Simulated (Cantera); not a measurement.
SiF4 + C2H4 + H2 (silicon carbide growth)

Charge: 1 mol SiF4, 0.65 mol C2H4, a varied amount of H2, held at 7.50 Torr.

Cantera equilibrium calculation (NASA polynomials, part measured and part estimated; ideal gas, pure solids and liquids). Candidate condensed phases: C, C6H6, C7H8, C8H18, Si, SiC; 113 gas species. The tables' values for SiF2, SiF3 are old estimates. Kinetics and transport are ignored.

Stable condensed phases:

```
T in °C \ n(H2) in mol
         7.5  10  13  18  23  31  41  55  73  97 130
   2227    A   A   A   A   A   A   A   B   B   B   B
   2152    A   A   A   A   A   A   A   A   B   B   B
   2077    A   A   A   A   A   A   A   A   A   A   B
   2002    A   A   A   A   A   A   A   A   A   A   A
   1927    A   A   A   A   A   A   A   A   A   A   A
   1852    A   A   A   A   A   C   C   C   C   C   C
   1777    A   A   A   A   C   C   C   C   C   C   C
   1702    A   A   A   C   C   C   C   C   C   C   C
   1627    A   A   A   C   C   C   C   C   C   C   C
   1552    A   A   C   C   C   C   C   C   C   C   C
   1477    A   A   C   C   C   C   C   C   C   C   C
```

A: C; B: gas only; C: C + SiC.
